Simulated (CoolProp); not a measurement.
A single-stage vapour-compression cycle with the fluid: evaporating at 275.15 K (dew point), condensing at 344.15 K (bubble point), superheat 10 K, subcooling 2 K, compressor efficiency 0.7, no pressure losses. The same conditions are run with several fluids, on thermodynamics alone (safety and materials aside).

The numbers come from the reference Helmholtz-energy equation of state of each fluid (propane: Lemmon 2009; R124: de Vries 1995; isobutane: Bücker 2006; CF3OCH3 (HFE-143m): Akasaka 2012; isobutene: Lemmon 2005; R407C: Lemmon 2003) in CoolProp. Blends and air are pseudo-pure fits.

| fluid | cooling COP | pressure ratio | discharge temperature (K) | refrigerating effect (kJ/kg) | volumetric capacity (kJ/m³) |
|---|---|---|---|---|---|
| propane | 1.69 | 5.23 | ___ | 197 | 2050 |
| R124 | ___ | 7.35 | 363.4 | 88.1 | 943 |
| isobutane | 1.88 | 6.60 | 358.9 | 200 | 872 |
| CF3OCH3 (HFE-143m) | 1.75 | 6.64 | 367.3 | ___ | 1310 |
| isobutene | ___ | 7.08 | 366.8 | 235 | 828 |
| R407C | 1.48 | 7.07 | 392.5 | 107 | ___ |

Q: What belongs in the gaps?

A: 
- propane, discharge temperature (K): 372.6
- R124, cooling COP: 1.84
- CF3OCH3 (HFE-143m), refrigerating effect (kJ/kg): 104
- isobutene, cooling COP: 1.99
- R407C, volumetric capacity (kJ/m³): 2140
